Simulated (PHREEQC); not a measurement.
PHREEQC input (ion-association model, wateq4f.dat):

```
SOLUTION 1
  temp 15
  units mol/kgw
  pH 7 charge
  F 0.678
  Si 0.071
  B 0.013
END
```

Output (species under 1e-10 mol/kgw left out):

```
Initial solution 1.

-----------------------------Solution composition------------------------------

	Elements           Molality       Moles

	B                 1.300e-02   1.300e-02
	F                 6.780e-01   6.780e-01
	Si                7.100e-02   7.100e-02

----------------------------Description of solution----------------------------

                                       pH  =   0.905      Charge balance
                                       pe  =   4.000
                        Activity of water  =   0.993
                 Ionic strength (mol/kgw)  =   2.274e-01
                       Mass of water (kg)  =   1.000e+00
                 Total alkalinity (eq/kg)  =  -6.780e-01
                       Temperature (°C)  =  15.00
                  Electrical balance (eq)  =  -4.336e-11
 Percent error, 100*(Cat-|An|)/(Cat+|An|)  =  -0.00
                               Iterations  =  13
                                  Total H  = 1.113675e+02
                                  Total O  = 5.550625e+01

----------------------------Distribution of species----------------------------

                                               Log       Log       Log    mole V
   Species          Molality    Activity  Molality  Activity     Gamma  cm³/mol

   H+              1.564e-01   1.244e-01    -0.806    -0.905    -0.100      0.00
   H2O             5.551e+01   9.933e-01     1.744    -0.003     0.000     18.03
B             1.300e-02
   BF4-            1.297e-02   8.722e-03    -1.887    -2.059    -0.172     (0)
   BF3OH-          3.457e-05   2.326e-05    -4.461    -4.633    -0.172     (0)
   BF2(OH)2-       2.873e-07   1.933e-07    -6.542    -6.714    -0.172     (0)
   H3BO3           7.177e-08   7.563e-08    -7.144    -7.121     0.023     (0)
F             6.780e-01
   HF              1.076e-01   1.134e-01    -0.968    -0.945     0.023     (0)
   SiF6-2          7.100e-02   2.058e-02    -1.149    -1.687    -0.538     (0)
   H2F2            4.526e-02   4.770e-02    -1.344    -1.322     0.023     (0)
   BF4-            1.297e-02   8.722e-03    -1.887    -2.059    -0.172     (0)
   F-              1.036e-03   7.252e-04    -2.985    -3.140    -0.155     (0)
   HF2-            4.119e-04   2.884e-04    -3.385    -3.540    -0.155     (0)
   BF3OH-          3.457e-05   2.326e-05    -4.461    -4.633    -0.172     (0)
   BF2(OH)2-       2.873e-07   1.933e-07    -6.542    -6.714    -0.172     (0)
Si            7.100e-02
   SiF6-2          7.100e-02   2.058e-02    -1.149    -1.687    -0.538     (0)
   H4SiO4          1.392e-10   1.466e-10    -9.857    -9.834     0.023     (0)

------------------------------Saturation indices-------------------------------

  Phase               SI** log IAP   log K(288 K,   1 atm)

  Chalcedony       -6.16     -9.83   -3.67  SiO2
  Cristobalite     -6.10     -9.83   -3.73  SiO2
  H2(g)            -9.81    -12.92   -3.11  H2
  H2O(g)           -1.78     -0.00    1.78  H2O
  O2(g)           -67.08    -69.89   -2.81  O2
  Quartz           -5.70     -9.83   -4.13  SiO2
  Silicagel        -6.70     -9.83   -3.13  SiO2
  SiO2(a)          -7.03     -9.83   -2.80  SiO2

**For a gas, SI = log10(fugacity). Fugacity = pressure * phi / 1 atm.
  For ideal gases, phi = 1.
```

Precipitation was switched off in this run. Species that the database lacks are ignored. wateq4f.dat counts part of the HF as a dimer, H2F2, which phreeqc.dat doesn't know; its constant is uncertain. SiF6-2 is the database's only silicon fluoride. Real BF4- forms and hydrolyses slowly; the run takes it at equilibrium. Rows of some solids may be left out of the saturation table. The pe isn't typed and stays at its default of 4, so the indices of metals, sulfur and redox gases mean little. Solids whose constants lack an enthalpy keep their 25 °C log K in the table.
